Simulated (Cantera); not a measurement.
Charge: 1 mol CH₄, 0.028 mol CO₂, 34 mol N₂, at 0.133 bar.

Equilibrium computed with Cantera from the NASA thermochemical tables; the gas is ideal and each condensed phase is pure. Candidate condensed phases: C, C₆H₆, C₇H₈, C₈H₁₈, H₂O; 169 gas species. Ions and electrons are included (thermal ionisation). Kinetics and transport are ignored. All values below are at 2500 K.

Base state: N₂ 0.928, H₂ 0.0401, H 0.0138, HCN 0.0137, HNC 0.00160, CO 0.00154, C₂H₂ (acetylene) 0.000434, CN 0.000272 (mole fractions); condensed: C(graphite).

Task: What changes in the equilibrium state with this change: CO₂ from 0.028 to 0.34 mol?

Result: 
```json
[
 {"species": "N₂", "before": "0.928", "after": "0.913"},
 {"species": "H₂", "before": "0.0401", "after": "0.0394"},
 {"species": "CO", "before": "0.00154", "after": "0.0184"},
 {"species": "HCN", "before": "0.0137", "after": "0.0134"},
 {"species": "H", "before": "0.0138", "after": "0.0137"},
 {"species": "C₂H₂ (acetylene)", "before": "0.000434", "after": "0.000426"},
 {"species": "HNC", "before": "0.00160", "after": "0.00157"},
 {"species": "C₂N₂", "before": "7.21e-5", "after": "7.09e-5"},
 {"species": "C₂H", "before": "1.07e-5", "after": "1.06e-5"},
 {"species": "C(graphite), mol", "before": "0.369", "after": "0.0577"}
]
```
